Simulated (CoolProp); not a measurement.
A single-stage vapour-compression cycle with the fluid: evaporating at 214.15 K (dew point), condensing at 242.15 K (bubble point), superheat 10 K, subcooling 0 K, compressor efficiency 0.75, no pressure losses. The same conditions are run with several fluids, on thermodynamics alone (safety and materials aside).

Values from CoolProp's reference Helmholtz-energy equation of state of each fluid (hydrogen chloride: Thol 2018; R1234ze(E): Thol 2016; R22: Kamei 1995; R115: Lemmon 2016; R1123: Akasaka 2020; CH2F2 (R32): Tillner-Roth 1997).

```
fluid              cooling COP  pressure ratio  discharge temperature (K)  refrigerating effect (kJ/kg)  volumetric capacity (kJ/m³)
-----------------  -----------  --------------  -------------------------  ----------------------------  ---------------------------
hydrogen chloride         4.77            2.86                      323.4                           374                         2830
R1234ze(E)                5.16            4.88                      271.7                           190                          140
R22                       5.05            3.96                      297.8                           220                          412
R115                      5.10            3.79                      260.9                           113                          361
R1123                     5.02            3.40                      279.0                           194                         1000
CH2F2 (R32)               4.92            3.82                      316.2                           353                          695
```
